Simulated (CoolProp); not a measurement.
A simple Rankine cycle with acetone: condensing at 304.15 K, boiler at 1.17 MPa, turbine inlet 439.4 K, turbine efficiency 0.6, pump efficiency 0.7, no recuperator. Each further row changes one setting.

Model: reference Helmholtz-energy equation of state, Lemmon 2006, in CoolProp. It is a short technical equation, of lower accuracy than the large ones.

```
case                             thermal efficiency (%)  net work (kJ/kg)  heat in (kJ/kg)  turbine exit temperature (K)  volume ratio over the turbine
-------------------------------  ----------------------  ----------------  ---------------  ----------------------------  -----------------------------
as stated                                    (withheld)              95.5              688                         348.8                     (withheld)
turbine inlet 459.4 K                              14.1               103              731                         372.2                           28.1
condensing temperature 296.15 K                    14.7               104              705                         342.3                           39.7
boiler pressure 0.819 MPa                    (withheld)              91.0              705                         363.4                           19.4
turbine efficiency 0.5                             11.5        (withheld)              688                    (withheld)                     (withheld)
```

### Question
Complete the blanks.

### Answer

- as stated, thermal efficiency (%): 13.9
- as stated, volume ratio over the turbine: 28.7
- boiler pressure 0.819 MPa, thermal efficiency (%): 12.9
- turbine efficiency 0.5, net work (kJ/kg): 79.3
- turbine efficiency 0.5, turbine exit temperature (K): 359.7
- turbine efficiency 0.5, volume ratio over the turbine: 29.7
